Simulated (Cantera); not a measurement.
Cantera with NASA thermochemical tables; ideal gases at 1 bar, condensed phases pure. Values are per mole of reaction as written; species without (g) are pure solids or liquids, kept so even where they would boil at 1 bar.

2 N(g) + 2 BCl3(g) + 3 H2(g) = 2 BN + 6 HCl(g)

```csv
T (K),ΔH° (kJ),ΔS° (J/K),ΔG° (kJ),log10 K
423,-1200.0,-141.6,-1140.1,140.78
448,[?],[?],[?],[?]
473,[?],[?],[?],[?]
498,[?],[?],[?],[?]
523,[?],[?],[?],[?]
548,-1204.5,-151.0,-1121.8,106.92
```

Question: Some entries are withheld; supply them.

Answer: 
- 448, ΔH° (kJ): -1201.0
- 448, ΔS° (J/K): -143.8
- 448, ΔG° (kJ): -1136.5
- 448, log10 K: 132.51
- 473, ΔH° (kJ): -1201.9
- 473, ΔS° (J/K): -145.8
- 473, ΔG° (kJ): -1132.9
- 473, log10 K: 125.11
- 498, ΔH° (kJ): -1202.8
- 498, ΔS° (J/K): -147.7
- 498, ΔG° (kJ): -1129.2
- 498, log10 K: 118.44
- 523, ΔH° (kJ): -1203.7
- 523, ΔS° (J/K): -149.4
- 523, ΔG° (kJ): -1125.5
- 523, log10 K: 112.41
